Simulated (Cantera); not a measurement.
What does this Cantera script print?

```python
import numpy as np
import cantera as ct

gas = ct.Solution("gri30.yaml")


def delay(T, t_max=10):
    gas.TPX = T, 810000, {'C2H4': 1, 'O2': 2, 'N2': 7}
    reactor = ct.IdealGasReactor(gas, clone=False)
    net = ct.ReactorNet([reactor])
    net.rtol, net.atol = 1e-8, 1e-16
    while net.time < t_max:
        t_old, T_old = net.time, reactor.T
        net.step()
        if reactor.T > T + 400:  # ignition: a rise of 400 K
            return t_old + (T + 400 - T_old) / (reactor.T - T_old) * (net.time - t_old)
    return np.nan


taus = []
for T in [1273, 1348, 1423, 1498, 1573, 1648, 1723]:
    taus.append(delay(T))
    print(f"T0 = {T:6g} K   tau = {taus[-1]:.4e} s")
```

Result:

```
T0 =   1273 K   tau = 1.5248e-04 s
T0 =   1348 K   tau = 3.3479e-05 s
T0 =   1423 K   tau = 1.0829e-05 s
T0 =   1498 K   tau = 5.3735e-06 s
T0 =   1573 K   tau = 3.3419e-06 s
T0 =   1648 K   tau = 2.3361e-06 s
T0 =   1723 K   tau = 1.7503e-06 s
```

Detailed kinetics in Cantera: GRI-Mech 3.0 (53 species, 325 reactions). GRI-Mech 3.0 was tuned for natural gas; its chemistry of ethylene as a main component is partial and can be far from experiment.
